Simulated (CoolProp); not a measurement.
The fluid at 293.15 K and 0.0595 MPa is compressed adiabatically to 0.0955 MPa with isentropic efficiency 0.9. The same conditions are run with several fluids, on thermodynamics alone (safety and materials aside).

Values from CoolProp's reference Helmholtz-energy equation of state of each fluid (R1233zd(E): Akasaka 2022; C3F8 (R218): Lemmon 2006; R143a: Lemmon and Jacobsen 2000; 1-butene: Lemmon 2005; ethylene: Smukala 2000).

```json
[
 {"fluid": "R1233zd(E)", "work (kJ/kg)": "9.74", "final temperature (K)": "306.5", "final density (kg/m³)": "5.06"},
 {"fluid": "C3F8 (R218)", "work (kJ/kg)": "6.80", "final temperature (K)": "302.2", "final density (kg/m³)": "7.29"},
 {"fluid": "R143a", "work (kJ/kg)": "15.5", "final temperature (K)": "310.1", "final density (kg/m³)": "3.16"},
 {"fluid": "1-butene", "work (kJ/kg)": "22.9", "final temperature (K)": "308.8", "final density (kg/m³)": "2.14"},
 {"fluid": "ethylene", "work (kJ/kg)": "47.6", "final temperature (K)": "323.8", "final density (kg/m³)": "0.999"}
]
```
